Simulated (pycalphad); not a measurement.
CALPHAD calculation (pycalphad, COST 507 light-alloy database (1999)), 1 atm. These are 1990s assessments: newer ones move some temperatures and phases. Not assessed as a whole: an extrapolation from subsystems, which can miss ternary compounds. Kinetics are ignored, which matters at the lower temperatures.

Molar enthalpy of Al-0.29Si-0.32Zr (at.%) in equilibrium (SER reference):

```tsv
T (K)	H (kJ/mol)	phases
1850	57.65	liquid
1775	55.27	liquid
1700	52.89	liquid
1625	50.51	liquid
1550	48.13	liquid
1475	45.74	liquid
1400	43.36	liquid
1325	40.98	liquid
1250	38.60	liquid
1175	36.22	liquid
1100	33.70	liquid + AL3ZR
1025	31.24	liquid + AL3ZR
950	28.81	liquid + AL3ZR
875	15.73	fcc + SIZR + AL3ZR
800	13.32	fcc + SIZR + AL3ZR
725	11.03	fcc + SIZR + AL3ZR
650	8.84	fcc + SIZR + AL3ZR
575	6.71	fcc + SIZR + AL3ZR
500	4.66	fcc + SIZR + AL3ZR
```

Cooling from 1175 K to 875 K, across the freezing range, releases 20.5 kJ/mol, or 754 J/g. The slope is 32 J/(mol K) in the liquid and 32 J/(mol K) just below the solidus, where it includes any heat of precipitation. Liquidus 1171 K, solidus 924 K. Changes were sought between steps of 75 K, so a narrower field can be missed.

Database names, with the compositions (at.%) that they take in these runs: AL3ZR: Al 75 Zr 25; SIZR: Si 50 Zr 50.
